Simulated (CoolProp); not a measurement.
A single-stage vapour-compression cycle with the fluid: evaporating at 317.15 K (dew point), condensing at 340.15 K (bubble point), superheat 2 K, subcooling 0 K, compressor efficiency 0.7, no pressure losses. The same conditions are run with several fluids, on thermodynamics alone (safety and materials aside).

Values from CoolProp's reference Helmholtz-energy equation of state of each fluid (c-C4F8 (RC318): Platzer 1990; diethyl ether: Thol 2014; sulfur dioxide: Gao 2016; R124: de Vries 1995; isobutane: Bücker 2006; R1234ze(Z): Akasaka 2019). The equations of Platzer and Polt are older, rougher fits.

| fluid | cooling COP | pressure ratio | discharge temperature (K) | refrigerating effect (kJ/kg) | volumetric capacity (kJ/m³) |
|---|---|---|---|---|---|
| c-C4F8 (RC318) | 7.58 | (withheld) | 340.2 | 69.1 | 3370 |
| diethyl ether | 8.72 | 2.02 | 341.8 | (withheld) | 1230 |
| sulfur dioxide | (withheld) | 1.86 | 376.3 | 304 | (withheld) |
| R124 | 8.12 | 1.78 | 344.2 | 108 | 4360 |
| isobutane | 8.21 | (withheld) | 342.5 | 249 | 3730 |
| R1234ze(Z) | (withheld) | 1.90 | 346.5 | 164 | (withheld) |

### Question
Complete the blanks.

### Answer

- c-C4F8 (RC318), pressure ratio: 1.81
- diethyl ether, refrigerating effect (kJ/kg): 297
- sulfur dioxide, cooling COP: 8.70
- sulfur dioxide, volumetric capacity (kJ/m³): 5780
- isobutane, pressure ratio: 1.73
- R1234ze(Z), cooling COP: 8.61
- R1234ze(Z), volumetric capacity (kJ/m³): 2590

The compression ends wet for: c-C4F8 (RC318).
